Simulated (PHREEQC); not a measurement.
Dissolve 0.0209 mol HF and 0.0017 mol K2HPO4 per kg of water at 25 °C. It is in equilibrium with CO2 at log p = -3.4 (atm). Otherwise closed; pH follows from the charge balance.

All values are PHREEQC results (ion-association model, phreeqc.dat), not measurements.

This is a speciation only: nothing precipitates in the calculation.

Q: Predict the pH.

A: pH 2.60.

Q: In which forms is F present?

A: HF 76 %, F- 22 %, HF2- 2.6 % of the F.

Complexes and solids missing from the database can't appear.
